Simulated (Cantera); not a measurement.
A perfectly stirred reactor is fed with CH₄ : CO₂ : N₂ = 1 : 1 : 0.051 (molar parts), at 18000 Torr; it is held at 1550 K, and followed from long to short residence time.

Computed with Cantera and GRI-Mech 3.0 (53 species, 325 reactions). The pressure lies above the range GRI-Mech 3.0 was tuned for (to about 10 atm).

x: mole fraction; the columns are a selection and need not sum to one.

| τ (s) | x CH₄ | x CO₂ | x O₂ | x O | x OH | x CH₂CO | x H₂O₂ |
|---|---|---|---|---|---|---|---|
| 0.43 | 0.163 | 0.152 | <1e-12 | <1e-12 | 9.43e-8 | 3.12e-5 | <1e-12 |
| 0.14 | 0.185 | 0.206 | <1e-12 | <1e-12 | 9.18e-8 | 3.52e-5 | <1e-12 |
| 0.046 | 0.253 | 0.302 | <1e-12 | <1e-12 | [?] | 2.02e-5 | <1e-12 |
| 0.015 | 0.351 | 0.407 | <1e-12 | <1e-12 | [?] | 5.43e-6 | <1e-12 |
| 0.0048 | 0.427 | 0.463 | <1e-12 | <1e-12 | [?] | 8.99e-7 | <1e-12 |
| 0.0016 | 0.465 | 0.482 | <1e-12 | <1e-12 | [?] | 9.75e-8 | <1e-12 |
| 0.00051 | 0.481 | 0.487 | <1e-12 | <1e-12 | 6.81e-10 | 6.17e-9 | <1e-12 |
| 0.00017 | 0.485 | 0.487 | <1e-12 | <1e-12 | 2.95e-10 | 3.96e-10 | <1e-12 |

Problem. Some entries are withheld; supply them.

Solution. 
- 0.046, x OH: 5.83e-8
- 0.015, x OH: 2.32e-8
- 0.0048, x OH: 7.47e-9
- 0.0016, x OH: 2.31e-9
